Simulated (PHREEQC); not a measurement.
PHREEQC input (ion-association model, wateq4f.dat):

```
SOLUTION 1
  temp 4.3
  units mol/kgw
  pH 7 charge
  Se(4) 0.0058
  Cl 0.022
  Ca 0.011
END
```

Output (species under 1e-12 mol/kgw left out):

```
Initial solution 1.

-----------------------------Solution composition------------------------------

	Elements           Molality       Moles

	Ca                1.100e-02   1.100e-02
	Cl                2.200e-02   2.200e-02
	Se(4)             5.800e-03   5.800e-03

----------------------------Description of solution----------------------------

                                       pH  =   2.623      Charge balance
                                       pe  =   4.000
                        Activity of water  =   0.999
                 Ionic strength (mol/kgw)  =   3.573e-02
                       Mass of water (kg)  =   1.000e+00
                 Total alkalinity (eq/kg)  =  -1.160e-02
                       Temperature (°C)  =   4.30
                  Electrical balance (eq)  =  -9.572e-18
 Percent error, 100*(Cat-|An|)/(Cat+|An|)  =  -0.00
                               Iterations  =   7
                                  Total H  = 1.110240e+02
                                  Total O  = 5.552362e+01

----------------------------Distribution of species----------------------------

                                               Log       Log       Log    mole V
   Species          Molality    Activity  Molality  Activity     Gamma  cm³/mol

   H+              2.734e-03   2.380e-03    -2.563    -2.623    -0.060      0.00
   H2O             5.551e+01   9.993e-01     1.744    -0.000     0.000     18.02
Ca            1.100e-02
   Ca+2            1.100e-02   5.777e-03    -1.959    -2.238    -0.280     (0)
Cl            2.200e-02
   Cl-             2.200e-02   1.846e-02    -1.658    -1.734    -0.076     (0)
Se(4)         5.800e-03
   H2SeO3          3.066e-03   3.092e-03    -2.513    -2.510     0.004     (0)
   HSeO3-          2.734e-03   2.310e-03    -2.563    -2.636    -0.073     (0)
   SeO3-2          6.021e-09   3.068e-09    -8.220    -8.513    -0.293     (0)

------------------------------Saturation indices-------------------------------

  Phase               SI** log IAP   log K(277 K,   1 atm)

  CaSeO3           -5.15    -10.75   -5.60  CaSeO3
  H2(g)           -13.25    -16.30   -3.05  H2
  H2O(g)           -2.09     -0.00    2.09  H2O
  O2(g)           -64.25    -66.96   -2.71  O2
  Portlandite     -21.49      3.01   24.50  Ca(OH)2
  SeO2             -5.38    -13.76   -8.38  SeO2

**For a gas, SI = log10(fugacity). Fugacity = pressure * phi / 1 atm.
  For ideal gases, phi = 1.
```

Precipitation was switched off in this run. Species that the database lacks are ignored. At this temperature some constants are extrapolated from 25 °C, and those without enthalpy data are left unchanged. Rows of some solids may be left out of the saturation table. The pe isn't typed and stays at its default of 4, so the indices of metals, sulfur and redox gases mean little. Solids whose constants lack an enthalpy keep their 25 °C log K in the table.
